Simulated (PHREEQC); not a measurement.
Part of a PHREEQC output (ion-association model, wateq4f.dat) (species under 1e-09 mol/kgw left out):

```
Initial solution 1.

-----------------------------Solution composition------------------------------

	Elements           Molality       Moles

	C(4)              2.500e-02   2.500e-02
	K                 5.431e-01   5.431e-01
	P                 1.800e-01   1.800e-01

----------------------------Description of solution----------------------------

                                       pH  =  10.980      Charge balance
                                       pe  =   4.000
                        Activity of water  =   0.987
                 Ionic strength (mol/kgw)  =   9.110e-01
                       Mass of water (kg)  =   1.000e+00
                 Total alkalinity (eq/kg)  =   3.631e-01
                       Total CO2 (mol/kg)  =   2.500e-02
                       Temperature (°C)  =  80.00
                  Electrical balance (eq)  =  -2.744e-10
 Percent error, 100*(Cat-|An|)/(Cat+|An|)  =  -0.00
                               Iterations  =   9
                                  Total H  = 1.111423e+02
                                  Total O  = 5.634272e+01

----------------------------Distribution of species----------------------------

                                               Log       Log       Log    mole V
   Species          Molality    Activity  Molality  Activity     Gamma  cm³/mol

   OH-             4.150e-02   2.302e-02    -1.382    -1.638    -0.256     (0)
   H2O             5.551e+01   9.868e-01     1.744    -0.006     0.000     18.54
C(4)          2.500e-02
   CO3-2           2.414e-02   3.872e-03    -1.617    -2.412    -0.795     (0)
   HCO3-           8.555e-04   5.414e-04    -3.068    -3.266    -0.199     (0)
   CO2             1.015e-08   1.252e-08    -7.994    -7.902     0.091     (0)
K             5.431e-01
   K+              5.325e-01   3.048e-01    -0.274    -0.516    -0.242     (0)
   KHPO4-          1.059e-02   6.700e-03    -1.975    -2.174    -0.199     (0)
P             1.800e-01
   PO4-3           9.245e-02   1.227e-03    -1.034    -2.911    -1.877     (0)
   HPO4-2          7.696e-02   1.127e-02    -1.114    -1.948    -0.834     (0)
   KHPO4-          1.059e-02   6.700e-03    -1.975    -2.174    -0.199     (0)
   H2PO4-          2.316e-06   1.466e-06    -5.635    -5.834    -0.199     (0)

------------------------------Saturation indices-------------------------------

  Phase               SI** log IAP   log K(353 K,   1 atm)

  CO2(g)           -6.00     -7.90   -1.90  CO2
  H2(g)           -29.96    -33.31   -3.35  H2
  H2O(g)           -0.31     -0.01    0.31  H2O
  O2(g)            -7.68    -10.78   -3.11  O2

**For a gas, SI = log10(fugacity). Fugacity = pressure * phi / 1 atm.
  For ideal gases, phi = 1.
```

Question: What share of the C does its main species hold, and what mean charge does dissolved C carry?

Answer: CO3-2 holds 97 % of the C; over all its species the charge per C is -1.97.

No solid was allowed to form. Ionic strength above about 0.7 mol/kgw puts this run outside the model's range. H3PO4, which wateq4f.dat lacks, is added to it with the constant of phreeqc.dat. Constants without temperature data keep their 25 °C values here. Rows of some solids may be left out of the saturation table. The pe isn't typed and stays at its default of 4, so the indices of metals, sulfur and redox gases mean little. Solids whose constants lack an enthalpy keep their 25 °C log K in the table.
